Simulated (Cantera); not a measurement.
A Cantera script and what it prints.

```python
import numpy as np
import cantera as ct

gas_names = """
    C CF CF2 CF3 CF4 CH CHF3 CH2 CH2F2 CH3 CH3F CH4 C2 C2F2 C2F4 C2H C2HF C2H2,acetylene C2H2,vinylidene
    C2H3,vinyl C2H4 C2H5 C2H6 C3 C3H3,propargyl C3H4,allene C3H4,propyne C3H4,cyclo- C3H5,allyl
    C3H6,propylene C3H6,cyclo- C3H7,n-propyl C3H7,i-propyl C3H8 C4 C4H2 C4H4,1,3-cyclo- C4H6,butadiene
    C4H6,2-butyne C4H6,cyclo- C4H8,1-butene C4H8,cis2-buten C4H8,tr2-butene C4H8,isobutene C4H8,cyclo-
    C4H9,n-butyl C4H9,i-butyl C4H9,s-butyl C4H9,t-butyl C4H10,isobutane C4H10,n-butane C5 C5H6,1,3cyclo-
    C5H8,cyclo- C5H10,1-pentene C5H10,cyclo- C5H11,pentyl C5H11,t-pentyl C5H12,n-pentane C5H12,i-pentane
    CH3C(CH3)2CH3 C6H2 C6H5,phenyl C6H6 C6H10,cyclo- C6H12,1-hexene C6H12,cyclo- C6H13,n-hexyl
    C7H7,benzyl C7H8 C7H14,1-heptene C7H15,n-heptyl C7H16,n-heptane C8H8,styrene C8H10,ethylbenz
    C8H16,1-octene C8H17,n-octyl C8H18,isooctane C8H18,n-octane C9H19,n-nonyl C10H8,naphthale
    C10H21,n-decyl C12H9,o-bipheny C12H10,bipheny F F2 H HF H2 H2F2 H3F3 H4F4 H5F5 H6F6 H7F7
""".split()
cond_names = """
    C(gr) C6H6(L) C7H8(L) C8H18(L),n-octa
""".split()


def load(file, names, dense=False):
    # The tables refer to 1 bar. Condensed volumes are neglected.
    table = {s.name: s for s in ct.Species.list_from_file(file)}
    out = []
    for n in names:
        d = dict(table[n].input_data)
        d["thermo"] = dict(d["thermo"], **{"reference-pressure": 1e5})
        if dense:
            d["equation-of-state"] = {"model": "constant-volume", "density": "1e6 g/cm^3"}
        out.append(ct.Species.from_dict(d))
    return out


gas = ct.Solution(thermo="ideal-gas", species=load("nasa_gas.yaml", gas_names))
cond = {s.name: ct.Solution(thermo="fixed-stoichiometry", species=[s], name=s.name)
        for s in load("nasa_condensed.yaml", cond_names, dense=True)}
atoms = {
    'CF4': {'C': 1, 'F': 4},
    'H2': {'H': 2},
}
top_T = {'C(gr)': 4500}  # K; cautious upper limits of use, not melting points


def equilibrate(T, P, feed):
    n = {}
    for name, mol in feed.items():
        for a, k in atoms[name].items():
            n[a] = n.get(a, 0.0) + k * mol
    gas.TPX = T, P, n
    mass = sum(n.values()) * gas.mean_molecular_weight
    gas.equilibrate("TP")
    valid = [c for c in cond.values() if c.min_temp <= T <= top_T.get(c.name, c.max_temp)]
    mix = ct.Mixture([(gas, mass / gas.mean_molecular_weight)] + [(c, 0.0) for c in valid])
    mix.T, mix.P = T, P
    mix.equilibrate("TP", solver="gibbs", rtol=1e-10, max_steps=50000)
    return mix


results = []
T = 2925  # K
P = 13332.2  # Pa
for m in [0.18, 0.23, 0.29, 0.37, 0.47, 0.6, 0.77, 0.98, 1.2, 1.6]:
    feed = {'CF4': 1, 'H2': m}  # mol
    mix = equilibrate(T, P, feed)
    results.append((T, P, feed, dict(zip(mix.species_names, mix.species_moles))))

top = {s: max(r[3][s] / sum(r[3][g] for g in gas_names) for r in results) for s in gas_names}
cols = sorted((s for s in top if top[s] > 0.0001), key=lambda s: -top[s])[:9]
seen = [c for c in cond_names if any(r[3].get(c, 0) > 1e-12 for r in results)]
print("log10 of partial pressures in bar; condensed amounts in mol")
print(f"{'n(H2)':>10s}" + "".join(f"{s[:9]:>10s}" for s in cols + seen))
for T, P, feed, n in results:
    ng = sum(n[g] for g in gas_names)
    print(f"{feed['H2']:10.4g}" + "".join(f"{np.log10(max(n[s] / ng * P / 1e5, 1e-99)):10.3f}" for s in cols)
          + "".join(f"{n.get(c, 0):10.4g}" for c in seen))
```

It prints:

```
log10 of partial pressures in bar; condensed amounts in mol
     n(H2)        HF         F       CF2        CF       CF3         H       CF4        C3         C     C(gr)
      0.18    -1.810    -1.125    -1.440    -2.266    -3.227    -4.762    -3.331    -4.266    -4.748         0
      0.23    -1.706    -1.149    -1.444    -2.247    -3.256    -4.633    -3.384    -4.136    -4.704         0
      0.29    -1.607    -1.179    -1.451    -2.223    -3.292    -4.505    -3.450    -3.975    -4.651         0
      0.37    -1.507    -1.210    -1.475    -2.216    -3.347    -4.374    -3.536    -3.862    -4.613   0.02974
      0.47    -1.413    -1.235    -1.524    -2.241    -3.421    -4.256    -3.635    -3.862    -4.613    0.1057
       0.6    -1.320    -1.269    -1.592    -2.275    -3.523    -4.128    -3.771    -3.862    -4.613    0.2022
      0.77    -1.227    -1.317    -1.689    -2.323    -3.668    -3.987    -3.964    -3.862    -4.613    0.3244
      0.98    -1.139    -1.385    -1.825    -2.391    -3.872    -3.831    -4.236    -3.862    -4.613    0.4685
       1.2    -1.067    -1.472    -1.998    -2.478    -4.132    -3.672    -4.582    -3.862    -4.613    0.6098
       1.6    -0.966    -1.716    -2.487    -2.722    -4.865    -3.327    -5.560    -3.862    -4.613    0.8333
```

Method: chemical equilibrium by Gibbs-energy minimisation in Cantera with the NASA 1993 tables (ideal gas, pure condensed phases). Gases not in the tables: C2F6 and larger saturated fluorocarbons.
